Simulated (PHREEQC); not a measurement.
PHREEQC input (ion-association model, wateq4f.dat):

```
SOLUTION 1
  temp 20
  units mmol/kgw
  pH 7 charge
  Cl 5.5
  Ni 1
END
```

Output (species under 1e-08 mol/kgw left out):

```
Initial solution 1.

-----------------------------Solution composition------------------------------

	Elements           Molality       Moles

	Cl                5.500e-03   5.500e-03
	Ni                1.000e-03   1.000e-03

----------------------------Description of solution----------------------------

                                       pH  =   2.489      Charge balance
                                       pe  =   4.000
                        Activity of water  =   1.000
                 Ionic strength (mol/kgw)  =   6.480e-03
                       Mass of water (kg)  =   1.000e+00
                 Total alkalinity (eq/kg)  =  -3.500e-03
                       Temperature (°C)  =  20.00
                  Electrical balance (eq)  =   3.060e-14
 Percent error, 100*(Cat-|An|)/(Cat+|An|)  =   0.00
                               Iterations  =   8
                                  Total H  = 1.110159e+02
                                  Total O  = 5.550622e+01

----------------------------Distribution of species----------------------------

                                               Log       Log       Log    mole V
   Species          Molality    Activity  Molality  Activity     Gamma  cm³/mol

   H+              3.500e-03   3.245e-03    -2.456    -2.489    -0.033      0.00
   H2O             5.551e+01   9.998e-01     1.744    -0.000     0.000     18.05
Cl            5.500e-03
   Cl-             5.490e-03   5.040e-03    -2.260    -2.298    -0.037     (0)
   NiCl+           9.727e-06   8.939e-06    -5.012    -5.049    -0.037     (0)
   NiCl2           1.633e-07   1.636e-07    -6.787    -6.786     0.001     (0)
Ni            1.000e-03
   Ni+2            9.901e-04   7.062e-04    -3.004    -3.151    -0.147     (0)
   NiCl+           9.727e-06   8.939e-06    -5.012    -5.049    -0.037     (0)
   NiCl2           1.633e-07   1.636e-07    -6.787    -6.786     0.001     (0)

------------------------------Saturation indices-------------------------------

  Phase               SI** log IAP   log K(293 K,   1 atm)

  Bunsenite       -10.92      1.83   12.75  NiO
  H2(g)           -12.98    -16.11   -3.13  H2
  H2O(g)           -1.64     -0.00    1.64  H2O
  Ni(OH)2          -8.59      1.83   10.42  Ni(OH)2
  O2(g)           -58.96    -61.81   -2.85  O2

**For a gas, SI = log10(fugacity). Fugacity = pressure * phi / 1 atm.
  For ideal gases, phi = 1.
```

No solid was allowed to form. Species that the database lacks are ignored. Rows of some solids may be left out of the saturation table. The pe isn't typed and stays at its default of 4, so the indices of metals, sulfur and redox gases mean little.
